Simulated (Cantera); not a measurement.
Adiabatic ignition

An adiabatic, constant-pressure homogeneous reactor starts with C2H4 : O2 : N2 = 1 : 3.45 : 13 (molar parts), at 1823 K and 3.10 bar.

Model: GRI-Mech 3.0 (53 species, 325 reactions), integrated in Cantera. GRI-Mech 3.0 was tuned for natural gas; its chemistry of ethylene as a main component is partial and can be far from experiment.

```json
[
 {"t (s)": "2.00e-6", "T (K)": "1823", "x C2H4": "0.0565", "x O2": "0.197", "x C2H6": "1.29e-7", "x O": "4.34e-5", "x C2H": "1.55e-8", "x HCN": "8.04e-12", "x N2O": "1.38e-9"},
 {"t (s)": "7.76e-6", "T (K)": "2665", "x C2H4": "<1e-12", "x O2": "0.0501", "x C2H6": "<1e-12", "x O": "0.0237", "x C2H": "<1e-12", "x HCN": "3.32e-10", "x N2O": "5.67e-7"},
 {"t (s)": "3.01e-5", "T (K)": "2902", "x C2H4": "<1e-12", "x O2": "0.0452", "x C2H6": "<1e-12", "x O": "0.0157", "x C2H": "<1e-12", "x HCN": "6.35e-10", "x N2O": "1.08e-6"},
 {"t (s)": "0.000117", "T (K)": "2980", "x C2H4": "<1e-12", "x O2": "0.0413", "x C2H6": "<1e-12", "x O": "0.0123", "x C2H": "<1e-12", "x HCN": "1.85e-9", "x N2O": "1.50e-6"},
 {"t (s)": "0.000453", "T (K)": "2970", "x C2H4": "<1e-12", "x O2": "0.0375", "x C2H6": "<1e-12", "x O": "0.0113", "x C2H": "<1e-12", "x HCN": "3.06e-9", "x N2O": "1.67e-6"},
 {"t (s)": "0.00176", "T (K)": "2968", "x C2H4": "<1e-12", "x O2": "0.0369", "x C2H6": "<1e-12", "x O": "0.0111", "x C2H": "<1e-12", "x HCN": "3.27e-9", "x N2O": "1.71e-6"},
 {"t (s)": "0.00682", "T (K)": "2968", "x C2H4": "<1e-12", "x O2": "0.0369", "x C2H6": "<1e-12", "x O": "0.0111", "x C2H": "<1e-12", "x HCN": "3.27e-9", "x N2O": "1.71e-6"},
 {"t (s)": "0.0265", "T (K)": "2968", "x C2H4": "<1e-12", "x O2": "0.0369", "x C2H6": "<1e-12", "x O": "0.0111", "x C2H": "<1e-12", "x HCN": "3.27e-9", "x N2O": "1.71e-6"},
 {"t (s)": "0.103", "T (K)": "2968", "x C2H4": "<1e-12", "x O2": "0.0369", "x C2H6": "<1e-12", "x O": "0.0111", "x C2H": "<1e-12", "x HCN": "3.27e-9", "x N2O": "1.71e-6"},
 {"t (s)": "0.399", "T (K)": "2968", "x C2H4": "<1e-12", "x O2": "0.0369", "x C2H6": "<1e-12", "x O": "0.0111", "x C2H": "<1e-12", "x HCN": "3.27e-9", "x N2O": "1.71e-6"},
 {"t (s)": "1.55", "T (K)": "2968", "x C2H4": "<1e-12", "x O2": "0.0369", "x C2H6": "<1e-12", "x O": "0.0111", "x C2H": "<1e-12", "x HCN": "3.27e-9", "x N2O": "1.71e-6"},
 {"t (s)": "6.00", "T (K)": "2968", "x C2H4": "<1e-12", "x O2": "0.0369", "x C2H6": "<1e-12", "x O": "0.0111", "x C2H": "<1e-12", "x HCN": "3.27e-9", "x N2O": "1.71e-6"}
]
```
x: mole fraction; the columns are a selection and need not sum to one.

```
Quantity                                                           Value
---------------------------------  -------------------------------------
time of steepest temperature rise                                4.31 µs
temperature at 6.00 s                                             2968 K
equilibrium temperature                                           2968 K
x(C2H4) at 6.00 s                  <1e-12 (gas-phase equilibrium <1e-12)
x(O2) at 6.00 s                    0.0369 (gas-phase equilibrium 0.0369)
x(C2H6) at 6.00 s                  <1e-12 (gas-phase equilibrium <1e-12)
```
